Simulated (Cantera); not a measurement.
Input: 1 mol Si, a varied amount of H2O, 7.5 mol H2, at 4.90e-5 bar.

Cantera equilibrium calculation (NASA polynomials, part measured and part estimated; ideal gas, pure solids and liquids). Candidate condensed phases: H2O, Si, SiO2; 18 gas species. Mutual solubility and eutectic melting of coexisting phases are not modelled. The tables hold silica as quartz up to 1696 K and as liquid above; real silica turns to tridymite and cristobalite and melts near 1996 K. Equilibrium is a limit: real reactors are often held back by kinetics, nucleation or transport.

Stable condensed phases, one row left out:

```
T in °C \ n(H2O) in mol
         0.0071  0.011  0.019   0.03  0.048  0.078   0.13    0.2   0.33   0.53   0.85    1.4    2.2
   1927       A      A      A      A      A      A      A      A      A      A      A      A      A
   1827       A      A      A      A      A      A      A      A      A      A      A      A      A
   1727       A      A      A      A      A      A      A      A      A      A      A      A      A
   1627       A      A      A      A      A      A      A      A      A      A      A      A      A
   1527       B      B      B      B      B      B      B      B      B      A      A      A      A
   1427       B      B      B      B      B      B      B      B      B      B      B      A      C
   1227       B      B      B      B      B      B      B      B      B      B      B      C      C
   1127       B      B      B      B      B      B      B      B      B      B      B      C      C
   1027       B      B      B      B      B      B      B      B      B      B      B      C      C
    927       B      B      B      B      B      B      D      D      D      D      D      D      C
    827       D      D      D      D      D      D      D      D      D      D      D      D      C
    727       D      D      D      D      D      D      D      D      D      D      D      D      C
    627       D      D      D      D      D      D      D      D      D      D      D      D      C
```

A: gas only; B: Si; C: SiO2; D: Si + SiO2.

Q: Give the row for 1327 °C.

A: 0.0071: Si; 0.011: Si; 0.019: Si; 0.03: Si; 0.048: Si; 0.078: Si; 0.13: Si; 0.2: Si; 0.33: Si; 0.53: Si; 0.85: Si; 1.4: SiO2; 2.2: SiO2.
